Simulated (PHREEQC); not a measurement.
Part of a PHREEQC output (ion-association model, wateq4f.dat) (species under 1e-09 mol/kgw left out):

```
Initial solution 1.

-----------------------------Solution composition------------------------------

	Elements           Molality       Moles

	C(4)              5.800e-03   5.800e-03
	Na                1.160e-02   1.160e-02

----------------------------Description of solution----------------------------

                                       pH  =  10.998      Charge balance
                                       pe  =   4.000
                        Activity of water  =   1.000
                 Ionic strength (mol/kgw)  =   1.572e-02
                       Mass of water (kg)  =   1.000e+00
                 Total alkalinity (eq/kg)  =   1.160e-02
                       Total CO2 (mol/kg)  =   5.800e-03
                       Temperature (°C)  =  20.00
                  Electrical balance (eq)  =  -9.001e-12
 Percent error, 100*(Cat-|An|)/(Cat+|An|)  =  -0.00
                               Iterations  =   8
                                  Total H  = 1.110140e+02
                                  Total O  = 5.552438e+01

----------------------------Distribution of species----------------------------

                                               Log       Log       Log    mole V
   Species          Molality    Activity  Molality  Activity     Gamma  cm³/mol

   OH-             7.672e-04   6.753e-04    -3.115    -3.171    -0.055     (0)
   H2O             5.551e+01   9.997e-01     1.744    -0.000     0.000     18.05
C(4)          5.800e-03
   CO3-2           4.578e-03   2.839e-03    -2.339    -2.547    -0.208     (0)
   HCO3-           7.635e-04   6.775e-04    -3.117    -3.169    -0.052     (0)
   NaCO3-          4.543e-04   4.031e-04    -3.343    -3.395    -0.052     (0)
   NaHCO3          3.741e-06   3.755e-06    -5.427    -5.425     0.002     (0)
   CO2             1.635e-08   1.641e-08    -7.786    -7.785     0.002     (0)
Na            1.160e-02
   Na+             1.114e-02   9.856e-03    -1.953    -2.006    -0.053     (0)
   NaCO3-          4.543e-04   4.031e-04    -3.343    -3.395    -0.052     (0)
   NaHCO3          3.741e-06   3.755e-06    -5.427    -5.425     0.002     (0)

------------------------------Saturation indices-------------------------------

  Phase               SI** log IAP   log K(293 K,   1 atm)

  CO2(g)           -6.38     -7.78   -1.41  CO2
  H2(g)           -30.00    -33.12   -3.13  H2
  H2O(g)           -1.64     -0.00    1.64  H2O
  Nahcolite        -4.58     -5.18   -0.59  NaHCO3
  Natron           -5.05     -6.56   -1.51  Na2CO3:10H2O
  O2(g)           -24.92    -27.77   -2.85  O2
  Thermonatrite    -6.72     -6.56    0.16  Na2CO3:H2O
  Trona           -11.17    -11.74   -0.57  NaHCO3:Na2CO3:2H2O

**For a gas, SI = log10(fugacity). Fugacity = pressure * phi / 1 atm.
  For ideal gases, phi = 1.
```

**Question.** What share of the Na does its main species hold, and what mean charge does dissolved Na carry?

**Answer.** Na+ holds 96 % of the Na; over all its species the charge per Na is 0.92.

Precipitation was switched off in this run. Rows of some solids may be left out of the saturation table. The pe isn't typed and stays at its default of 4, so the indices of metals, sulfur and redox gases mean little.
